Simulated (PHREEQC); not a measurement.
Predominance of Fe at 10 °C: total Fe 3e-05 mol/kgw, in an inert sodium salt; pH is set by adding NaOH or an inert acid, and the ionic strength runs from 0.010 to 0.41 mol/kgw over the map. No CO2 enters from the air. The second axis is log10 of total P in mol/kgw; Fe is present as Fe(3), under 0.21 atm of O2. The run lets Hematite, Strengite precipitate or redissolve, and no other solid.  Each point names the form that holds most of the Fe.

Equilibrium calculation in PHREEQC: ion-association model, wateq4f.dat.

```
log total P | pH from 2 to 12 in steps of 0.62
  -1.2 | C B B A A A A A A A A A A A A A A
 -1.53 | C B B A A A A A A A A A A A A A A
 -1.87 | C B A A A A A A A A A A A A A A A
  -2.2 | B B A A A A A A A A A A A A A A A
 -2.53 | B A A A A A A A A A A A A A A A A
 -2.87 | A A A A A A A A A A A A A A A A A
  -3.2 | A A A A A A A A A A A A A A A A A
 -3.53 | A A A A A A A A A A A A A A A A A
 -3.87 | A A A A A A A A A A A A A A A A A
  -4.2 | A A A A A A A A A A A A A A A A A
 -4.53 | A A A A A A A A A A A A A A A A A
 -4.87 | A A A A A A A A A A A A A A A A A
  -5.2 | A A A A A A A A A A A A A A A A A
```

Key: A = Hematite (solid), B = Strengite (solid), C = FeH2PO4+2.

Phases and species missing from the database can't appear, and slow reactions may keep a real system off this map. H3PO4, which wateq4f.dat lacks, is added to it with the constant of phreeqc.dat. Away from 25 °C the constants follow the database's enthalpies or fits; those with neither stay at their 25 °C values.
